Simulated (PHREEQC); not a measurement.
Make-up at 25 °C: 0.002 mol/kgw H3AsO3 and 0.00047 mol/kgw Na2B4O7. Closed to the air; pH follows from the charge balance.

All values are PHREEQC results (ion-association model, wateq4f.dat), not measurements.

No solid was allowed to form.

Q: What pH, ionic strength does the model give?

A: pH 8.68; ionic strength 0.000940 mol/kgw.

Q: In which forms is B present?

A: H3BO3 78 %, H2BO3- 22 % of the B.
